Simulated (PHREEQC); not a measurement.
PHREEQC input (ion-association model, phreeqc.dat):

```
SOLUTION 1
  temp 25
  units mol/kgw
  pH 7 charge
  N(-3) 0.11
  Si 0.00034
  K 0.00068
END
```

Output (species under 1e-10 mol/kgw left out):

```
Initial solution 1.

-----------------------------Solution composition------------------------------

	Elements           Molality       Moles

	K                 6.800e-04   6.800e-04
	N(-3)             1.100e-01   1.100e-01
	Si                3.400e-04   3.400e-04

----------------------------Description of solution----------------------------

                                       pH  =  11.190      Charge balance
                                       pe  =   4.000
    Specific Conductance (µS/cm,  25°C)  = 456
                        Density (g/cm³)  =   0.99633
                               Volume (L)  =   1.00565
                        Activity of water  =   0.998
                 Ionic strength (mol/kgw)  =   1.979e-03
                       Mass of water (kg)  =   1.000e+00
                 Total alkalinity (eq/kg)  =   1.107e-01
                       Temperature (°C)  =  25.00
                  Electrical balance (eq)  =   1.070e-13
 Percent error, 100*(Cat-|An|)/(Cat+|An|)  =   0.00
                               Iterations  =   9
                                  Total H  = 1.113464e+02
                                  Total O  = 5.550922e+01

----------------------------Distribution of species----------------------------

                                               Log       Log       Log    mole V
   Species          Molality    Activity  Molality  Activity     Gamma  cm³/mol

   OH-             1.645e-03   1.565e-03    -2.784    -2.805    -0.022     -4.09
   H2O             5.551e+01   9.981e-01     1.744    -0.001     0.000     18.07
K             6.800e-04
   K+              6.800e-04   6.471e-04    -3.167    -3.189    -0.022      9.02
N(-3)         1.100e-01
   NH3             1.087e-01   1.088e-01    -0.964    -0.964     0.000     24.42
   NH4+            1.295e-03   1.232e-03    -2.888    -2.909    -0.022     17.97
Si            3.400e-04
   H3SiO4-         3.226e-04   3.071e-04    -3.491    -3.513    -0.021     27.99
   H4SiO4          1.344e-05   1.344e-05    -4.872    -4.872     0.000     52.08
   H2SiO4-2        3.928e-06   3.237e-06    -5.406    -5.490    -0.084     (0)

------------------------------Saturation indices-------------------------------

  Phase               SI** log IAP   log K(298 K,   1 atm)

  Chalcedony       -1.32     -4.87   -3.55  SiO2
  H2(g)           -30.43    -33.53   -3.10  H2
  H2O(g)           -1.50     -0.00    1.50  H2O
  NH3(g)           -2.76     -0.96    1.80  NH3
  O2(g)           -22.43    -25.32   -2.89  O2
  Quartz           -0.89     -4.87   -3.98  SiO2
  SiO2(a)          -2.16     -4.87   -2.71  SiO2

**For a gas, SI = log10(fugacity). Fugacity = pressure * phi / 1 atm.
  For ideal gases, phi = 1.
```

This is a speciation only: nothing precipitates in the calculation. Species that the database lacks are ignored. Rows of some solids may be left out of the saturation table. The pe isn't typed and stays at its default of 4, so the indices of metals, sulfur and redox gases mean little. The printed conductance leaves out ions that have no diffusion coefficient in the database.
